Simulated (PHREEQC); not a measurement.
TMAH is added in steps, without added water, to 1 kg of water holding 0.057 mol/kgw H3PO4, 0.00067 mol/kgw H2SO4 and 0.0099 mol/kgw H3AsO4, at 33 °C. Oxygen alone is held at its pressure in air (log pO2 = -0.68). The system is closed to CO2. Precipitation was switched off in this run.

Base run: PHREEQC, ion-association model, wateq4f.dat. Each further column changes one thing. The table gives H2AsO4- (mol/kgw).

| TMAH added (mol) | base | Debye-Hückel limiting law | Davies equation for every ion | metal-ligand complexes left out | all activity coefficients set to 1 |
|---|---|---|---|---|---|
| 0 | 0.00232 | 0.00240 | 0.00235 | 0.00232 | 0.00206 |
| 0.017 | 0.00350 | 0.00359 | 0.00352 | 0.00350 | 0.00323 |
| 0.02975 | 0.00471 | 0.00478 | 0.00472 | 0.00471 | 0.00446 |
| 0.04675 | 0.00672 | 0.00676 | 0.00672 | 0.00672 | 0.00656 |
| 0.06375 | 0.00916 | 0.00917 | 0.00916 | 0.00916 | 0.00912 |
| 0.0765 | 0.00857 | 0.00857 | 0.00857 | 0.00857 | 0.00857 |
| 0.0935 | 0.00596 | 0.00595 | 0.00595 | 0.00596 | 0.00595 |
| 0.1062 | 0.00409 | 0.00406 | 0.00406 | 0.00409 | 0.00406 |
| 0.1232 | 0.00167 | 0.00164 | 0.00164 | 0.00167 | 0.00164 |
| 0.1403 | 2.29e-6 | 3.31e-6 | 2.18e-6 | 2.29e-6 | 1.55e-6 |
| 0.153 | 3.15e-7 | 4.15e-7 | 2.82e-7 | 3.15e-7 | 2.47e-7 |
| 0.17 | 6.61e-8 | 6.86e-8 | 5.45e-8 | 6.61e-8 | 6.58e-8 |

(CH3)4N+ isn't in the database: it is added as a free cation with an ion size of 4 Å. H3PO4, which wateq4f.dat lacks, is added to it with the constant of phreeqc.dat.
